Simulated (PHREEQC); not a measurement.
Dissolve 0.0026 mol/kgw Na2S, 0.023 mol/kgw HCl and 0.0018 mol/kgw NaAsO2 at 70 °C. Closed to the air; pH follows from the charge balance.

All values are PHREEQC results (ion-association model, wateq4f.dat), not measurements.

Precipitation was switched off in this run.

Problem. Order these As species by the share of As that they hold, largest first: As3S4(HS)2-, H3AsO3, H4AsO3+.

Solution. As3S4(HS)2- (72 %), H3AsO3 (28 %), H4AsO3+ (0.24 %)

The pH is 1.84 and the ionic strength 0.0234 mol/kgw. Away from 25 °C the constants follow the database's enthalpies or fits; those with neither stay at their 25 °C values. The polysulfide entries of wateq4f.dat were taken out for this run.
